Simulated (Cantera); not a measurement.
Input (Python, Cantera) and output of one run.

```python
import numpy as np
import cantera as ct

gas_names = """
    C CH CH2 CH3 CH2OH CH3O CH4 CH3OH CN CO CO2 COOH C2 C2H CHCO,ketyl C2H2,acetylene C2H2,vinylidene
    CH2CO,ketene C2H3,vinyl CH3CN CH3CO,acetyl C2H4 C2H4O,ethylen CH3CHO,ethanal CH3COOH (HCOOH)2 C2H5
    C2H6 CH3OCH3 C2H5OH CCN CNC C2N2 C2O C3 C3H3,propargyl C3H4,allene C3H4,propyne C3H4,cyclo-
    C3H5,allyl C3H6,propylene C3H6,cyclo- C3H6O C3H7,n-propyl C3H7,i-propyl C3H8 C3H8O,1propanol
    C3H8O,2propanol C3O2 C4 C4H2 C4H4,1,3-cyclo- C4H6,butadiene C4H6,2-butyne C4H6,cyclo- C4H8,1-butene
    C4H8,cis2-buten C4H8,tr2-butene C4H8,isobutene C4H8,cyclo- (CH3COOH)2 C4H9,n-butyl C4H9,i-butyl
    C4H9,s-butyl C4H9,t-butyl C4H10,isobutane C4H10,n-butane C4N2 C5 C5H6,1,3cyclo- C5H8,cyclo-
    C5H10,1-pentene C5H10,cyclo- C5H11,pentyl C5H11,t-pentyl C5H12,n-pentane C5H12,i-pentane
    CH3C(CH3)2CH3 C6H2 C6H5,phenyl C6H5O,phenoxy C6H6 C6H5OH,phenol C6H10,cyclo- C6H12,1-hexene
    C6H12,cyclo- C6H13,n-hexyl C7H7,benzyl C7H8 C7H8O,cresol C7H14,1-heptene C7H15,n-heptyl
    C7H16,n-heptane C8H8,styrene C8H10,ethylbenz C8H16,1-octene C8H17,n-octyl C8H18,isooctane
    C8H18,n-octane C9H19,n-nonyl C10H8,naphthale C10H21,n-decyl C12H9,o-bipheny C12H10,bipheny H HCN HCO
    HCCN HNC HNCO HNO HNO2 HNO3 HO2 H2 HCHO,formaldehy HCOOH H2O H2O2 N NCO NH NH2 NH3 NH2OH NO NO2 NO3
    N2 N2H2 N2H4 N2O O OH O2 O3
""".split()
cond_names = """
    C(gr) C6H6(L) C7H8(L) C8H18(L),n-octa H2O(s) H2O(L)
""".split()


def load(file, names, dense=False):
    # The tables refer to 1 bar. Condensed volumes are neglected.
    table = {s.name: s for s in ct.Species.list_from_file(file)}
    out = []
    for n in names:
        d = dict(table[n].input_data)
        d["thermo"] = dict(d["thermo"], **{"reference-pressure": 1e5})
        if dense:
            d["equation-of-state"] = {"model": "constant-volume", "density": "1e6 g/cm^3"}
        out.append(ct.Species.from_dict(d))
    return out


gas = ct.Solution(thermo="ideal-gas", species=load("nasa_gas.yaml", gas_names))
cond = {s.name: ct.Solution(thermo="fixed-stoichiometry", species=[s], name=s.name)
        for s in load("nasa_condensed.yaml", cond_names, dense=True)}
atoms = {
    'CH3OH': {'C': 1, 'H': 4, 'O': 1},
    'NH3': {'N': 1, 'H': 3},
    'H2': {'H': 2},
}
top_T = {'C(gr)': 4500}  # K; cautious upper limits of use, not melting points


def equilibrate(T, P, feed):
    n = {}
    for name, mol in feed.items():
        for a, k in atoms[name].items():
            n[a] = n.get(a, 0.0) + k * mol
    gas.TPX = T, P, n
    mass = sum(n.values()) * gas.mean_molecular_weight
    gas.equilibrate("TP")
    valid = [c for c in cond.values() if c.min_temp <= T <= top_T.get(c.name, c.max_temp)]
    mix = ct.Mixture([(gas, mass / gas.mean_molecular_weight)] + [(c, 0.0) for c in valid])
    mix.T, mix.P = T, P
    mix.equilibrate("TP", solver="vcs", rtol=1e-11, max_steps=5000)
    return mix


results = []
feed = {'CH3OH': 1, 'NH3': 0.95, 'H2': 17}  # mol
T = 2523  # K
P = 133.322  # Pa
mix = equilibrate(T, P, feed)
results.append((T, P, feed, dict(zip(mix.species_names, mix.species_moles))))
x = sorted(zip(gas.X, gas.species_names), reverse=True)
print(f"T = {T:g} K  P = {P:g} Pa  gas = {mix.phase_moles(0):.4g} mol")
print("   x: " + "  ".join(f"{s} {v:.3e}" for v, s in x if v > 0.001))
print("   condensed (mol): " + ("  ".join(f"{mix.phase(i).name} {mix.phase_moles(i):.4g}"
      for i in range(1, mix.n_phases) if mix.phase_moles(i) > 1e-12) or "none"))
```

Result:

```
T = 2523 K  P = 133.322 Pa  gas = 29.33 mol
   x: H 5.067e-01  H2 4.431e-01  CO 3.409e-02  N2 1.619e-02
   condensed (mol): none
```

Equilibrium computed with Cantera from the NASA thermochemical tables; the gas is ideal and each condensed phase is pure.
